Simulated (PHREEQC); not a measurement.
Part of a PHREEQC output (ion-association model, phreeqc.dat) (species under 1e-09 mol/kgw left out):

```
Initial solution 1.

-----------------------------Solution composition------------------------------

	Elements           Molality       Moles

	Cl                1.800e-01   1.800e-01
	K                 1.800e-01   1.800e-01
	Na                1.020e-01   1.020e-01
	P                 1.500e-02   1.500e-02
	S(6)              5.100e-02   5.100e-02

----------------------------Description of solution----------------------------

                                       pH  =   2.355      Charge balance
                                       pe  =   4.000
    Specific Conductance (µS/cm,  25°C)  = 28750
                        Density (g/cm³)  =   1.01247
                               Volume (L)  =   1.00954
                        Activity of water  =   0.991
                 Ionic strength (mol/kgw)  =   3.072e-01
                       Mass of water (kg)  =   1.000e+00
                 Total alkalinity (eq/kg)  =  -1.500e-02
                       Temperature (°C)  =  25.00
                  Electrical balance (eq)  =  -9.714e-17
 Percent error, 100*(Cat-|An|)/(Cat+|An|)  =  -0.00
                               Iterations  =  11
                                  Total H  = 1.110574e+02
                                  Total O  = 5.577022e+01

----------------------------Distribution of species----------------------------

                                               Log       Log       Log    mole V
   Species          Molality    Activity  Molality  Activity     Gamma  cm³/mol

   H+              5.652e-03   4.416e-03    -2.248    -2.355    -0.107      0.00
   H2O             5.551e+01   9.912e-01     1.744    -0.004     0.000     18.07
Cl            1.800e-01
   Cl-             1.800e-01   1.231e-01    -0.745    -0.910    -0.165     18.55
K             1.800e-01
   K+              1.707e-01   1.160e-01    -0.768    -0.936    -0.168      9.43
   KSO4-           9.255e-03   6.666e-03    -2.034    -2.176    -0.143     34.60
   KHPO4-          3.319e-08   2.391e-08    -7.479    -7.621    -0.143     38.95
Na            1.020e-01
   Na+             9.793e-02   7.144e-02    -1.009    -1.146    -0.137     -0.81
   NaSO4-          4.067e-03   2.929e-03    -2.391    -2.533    -0.143     18.59
   NaHPO4-         2.045e-08   1.473e-08    -7.689    -7.832    -0.143     55.47
P             1.500e-02
   H2PO4-          1.044e-02   7.521e-03    -1.981    -2.124    -0.143     34.05
   H3PO4           4.556e-03   4.890e-03    -2.341    -2.311     0.031     47.41
   HPO4-2          4.132e-07   1.057e-07    -6.384    -6.976    -0.592      8.68
   KHPO4-          3.319e-08   2.391e-08    -7.479    -7.621    -0.143     38.95
   NaHPO4-         2.045e-08   1.473e-08    -7.689    -7.832    -0.143     55.47
S(6)          5.100e-02
   SO4-2           3.289e-02   8.181e-03    -1.483    -2.087    -0.604     16.49
   KSO4-           9.255e-03   6.666e-03    -2.034    -2.176    -0.143     34.60
   HSO4-           4.792e-03   3.513e-03    -2.319    -2.454    -0.135     40.74
   NaSO4-          4.067e-03   2.929e-03    -2.391    -2.533    -0.143     18.59

------------------------------Saturation indices-------------------------------

  Phase               SI** log IAP   log K(298 K,   1 atm)

  H2(g)           -12.76    -15.86   -3.10  H2
  H2O(g)           -1.51     -0.00    1.50  H2O
  Halite           -3.63     -2.06    1.57  NaCl
  O2(g)           -57.78    -60.67   -2.89  O2
  Sylvite          -2.75     -1.85    0.90  KCl

**For a gas, SI = log10(fugacity). Fugacity = pressure * phi / 1 atm.
  For ideal gases, phi = 1.
```

What share of the K does its main species hold, and what mean charge does dissolved K carry?

K+ holds 95 % of the K; over all its species the charge per K is 0.90.

Precipitation was switched off in this run. Complexes and solids missing from the database can't appear. Rows of some solids may be left out of the saturation table. The pe isn't typed and stays at its default of 4, so the indices of metals, sulfur and redox gases mean little.
